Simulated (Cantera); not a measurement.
A Cantera script and what it prints.

```python
import numpy as np
import cantera as ct

gas_names = """
    O2 CL2
""".split()
cond_names = """
    Li(L) LiCL(L) Li2O(s)
""".split()


# ... load() reads the species with a 1 bar reference pressure and builds the phases ...
species = {s.name: s for s in load("nasa_gas.yaml", gas_names) + load("nasa_condensed.yaml", cond_names)}
T = 1375
g = {n: (s.thermo.h(T) - T * s.thermo.s(T)) / (ct.gas_constant * T * np.log(10)) for n, s in species.items()}
valid = cond_names  # the entries whose range holds T


def stable(la, lb):
    # potentials (over RT ln 10) of the two non-metals from log10 p(O2) and log10 p(CL2) in bar
    mu = {}
    mu["O"] = (g["O2"] + la) / 2
    mu["Cl"] = (g["CL2"] + lb) / 2
    cost = {}
    for n in valid:
        c = species[n].composition
        cost[n] = (g[n] - sum(c.get(e, 0) * m for e, m in mu.items())) / c["Li"]
    return min(cost, key=cost.get)


results = []
for lb in [0, -2.7, -5.5, -8.2, -10.9, -13.6, -16.4, -19.1, -21.8, -24.5, -27.3, -30]:
    row = [stable(la, lb) for la in [-22, -20.7, -19.4, -18.1, -16.8, -15.5, -14.2, -12.9, -11.6, -10.4, -9.1, -7.8, -6.5, -5.2, -3.9, -2.6, -1.3, 0]]
    results.append(row)
    print(f"{lb:6.1f}  " + " ".join(f"{valid.index(n):x}" for n in row))
print("key: " + ", ".join(f"{i:x} {n}" for i, n in enumerate(valid)))
```

Output:

```
   0.0  1 1 1 1 1 1 1 1 1 1 1 1 1 1 1 1 1 1
  -2.7  1 1 1 1 1 1 1 1 1 1 1 1 1 1 1 1 1 1
  -5.5  1 1 1 1 1 1 1 1 1 1 1 1 1 1 1 1 1 1
  -8.2  1 1 1 1 1 1 1 1 1 1 1 1 1 1 1 1 1 2
 -10.9  1 1 1 1 1 1 1 1 1 1 1 1 1 2 2 2 2 2
 -13.6  1 1 1 1 1 1 1 1 2 2 2 2 2 2 2 2 2 2
 -16.4  1 1 1 1 2 2 2 2 2 2 2 2 2 2 2 2 2 2
 -19.1  2 2 2 2 2 2 2 2 2 2 2 2 2 2 2 2 2 2
 -21.8  2 2 2 2 2 2 2 2 2 2 2 2 2 2 2 2 2 2
 -24.5  2 2 2 2 2 2 2 2 2 2 2 2 2 2 2 2 2 2
 -27.3  2 2 2 2 2 2 2 2 2 2 2 2 2 2 2 2 2 2
 -30.0  2 2 2 2 2 2 2 2 2 2 2 2 2 2 2 2 2 2
key: 0 Li(L), 1 LiCL(L), 2 Li2O(s)
```

Source: NASA polynomial tables (part measured, part estimated), evaluated in Cantera. Not in the tables: the peroxide.
